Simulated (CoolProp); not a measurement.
The fluid at 222.22 K and 0.0119 MPa is compressed adiabatically to 0.0673 MPa with isentropic efficiency 1. The same conditions are run with several fluids, on thermodynamics alone (safety and materials aside).

The numbers come from the reference Helmholtz-energy equation of state of each fluid (chlorine: Thol 2021; dimethyl ether: Wu 2011; R143a: Lemmon and Jacobsen 2000; R1234yf: Lemmon 2022) in CoolProp.

Rank chlorine, dimethyl ether, R143a, R1234yf by work (kJ/kg), highest first.

dimethyl ether (78.0), chlorine (56.3), R143a (42.1), R1234yf (30.2)

```tsv
fluid	final temperature (K)	final density (kg/m³)
chlorine	341.9	1.69
dimethyl ether	283.2	1.34
R143a	274.6	2.52
R1234yf	262.4	3.60
```
